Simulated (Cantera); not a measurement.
An adiabatic, constant-volume homogeneous reactor starts with 2.39 % C₂H₄, 20.5 % O₂, 77.1 % N₂, equivalence ratio 0.35, at 1725 K and 1.30 bar.

Detailed kinetics in Cantera: GRI-Mech 3.0 (53 species, 325 reactions). GRI-Mech 3.0 was tuned for natural gas; its chemistry of ethylene as a main component is partial and can be far from experiment.

One state of this run: T (K) = 2577; P (bar) = 1.96; x C₂H₄ = <1e-12; x O₂ = 0.121; x CH₃ = <1e-12; x HCO = 8.26e-10; x C₂H₆ = <1e-12; x H₂O = 0.0420; x HCN = 8.26e-12. x: mole fraction; the columns are a selection and need not sum to one.

Task: Which value of t (s) does it belong to?
A) 0.200
B) 0.000152
C) 1.95e-5
D) 0.000424

Result: A, 0.200
